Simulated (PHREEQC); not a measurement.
PHREEQC input (ion-association model, wateq4f.dat):

```
SOLUTION 1
  temp 25
  units mol/kgw
  pH 7 charge
  S(-2) 0.0039
  N(-3) 0.0039
  Cl 0.15
  Na 0.1554
  As(3) 0.0054
END
```

Output (species under 1e-10 mol/kgw left out):

```
Initial solution 1.

-----------------------------Solution composition------------------------------

	Elements           Molality       Moles

	As(3)             5.400e-03   5.400e-03
	Cl                1.500e-01   1.500e-01
	N(-3)             3.900e-03   3.900e-03
	Na                1.554e-01   1.554e-01
	S(-2)             3.900e-03   3.900e-03

----------------------------Description of solution----------------------------

                                       pH  =  10.238      Charge balance
                                       pe  =   4.000
                        Activity of water  =   0.995
                 Ionic strength (mol/kgw)  =   1.559e-01
                       Mass of water (kg)  =   1.000e+00
                 Total alkalinity (eq/kg)  =   9.300e-03
                       Temperature (°C)  =  25.00
                  Electrical balance (eq)  =  -6.004e-15
 Percent error, 100*(Cat-|An|)/(Cat+|An|)  =  -0.00
                               Iterations  =   8
                                  Total H  = 1.110363e+02
                                  Total O  = 5.551918e+01

----------------------------Distribution of species----------------------------

                                               Log       Log       Log    mole V
   Species          Molality    Activity  Molality  Activity     Gamma  cm³/mol

   OH-             2.368e-04   1.722e-04    -3.626    -3.764    -0.138     (0)
   H2O             5.551e+01   9.946e-01     1.744    -0.002     0.000     18.07
As(3)         5.400e-03
   H2AsO3-         3.457e-03   2.620e-03    -2.461    -2.582    -0.121     (0)
   AsS(OH)(HS)-    1.736e-03   1.310e-03    -2.760    -2.883    -0.122     (0)
   H3AsO3          2.065e-04   2.140e-04    -3.685    -3.670     0.016     (0)
   HAsO3-2         2.742e-07   9.037e-08    -6.562    -7.044    -0.482     (0)
Cl            1.500e-01
   Cl-             1.500e-01   1.096e-01    -0.824    -0.960    -0.136     (0)
N(-3)         3.900e-03
   NH3             3.439e-03   3.439e-03    -2.464    -2.464     0.000     (0)
   NH4+            4.607e-04   3.491e-04    -3.337    -3.457    -0.121     (0)
Na            1.554e-01
   Na+             1.554e-01   1.176e-01    -0.809    -0.929    -0.121     (0)
S(-2)         3.900e-03
   AsS(OH)(HS)-    1.736e-03   1.310e-03    -2.760    -2.883    -0.122     (0)
   HS-             4.261e-04   3.098e-04    -3.370    -3.509    -0.138     (0)
   S-2             1.993e-06   6.468e-07    -5.701    -6.189    -0.489     (0)
   H2S             1.511e-07   1.566e-07    -6.821    -6.805     0.016     (0)

------------------------------Saturation indices-------------------------------

  Phase               SI** log IAP   log K(298 K,   1 atm)

  Arsenolite       -5.95     -7.33   -1.38  As2O3
  As2S3(am)        -3.67    -48.57  -44.90  As2S3
  As_native       -33.84    -46.38  -12.53  As
  Claudetite       -5.99     -7.33   -1.34  As2O3
  H2(g)           -28.48    -31.63   -3.15  H2
  H2O(g)           -1.51     -0.00    1.51  H2O
  H2S(g)           -5.81     -6.81   -1.00  H2S
  Halite           -3.47     -1.89    1.58  NaCl
  NH3(g)           -4.23     -2.46    1.77  NH3
  O2(g)           -26.24    -29.13   -2.89  O2
  Orpiment         -2.27    -48.57  -46.30  As2S3
  Realgar         -11.70    -31.65  -19.94  AsS
  Sulfur           16.84      1.81  -15.03  S

**For a gas, SI = log10(fugacity). Fugacity = pressure * phi / 1 atm.
  For ideal gases, phi = 1.
```

No solid was allowed to form. The polysulfide entries of wateq4f.dat were taken out for this run. Rows of some solids may be left out of the saturation table. The pe isn't typed and stays at its default of 4, so the indices of metals, sulfur and redox gases mean little.
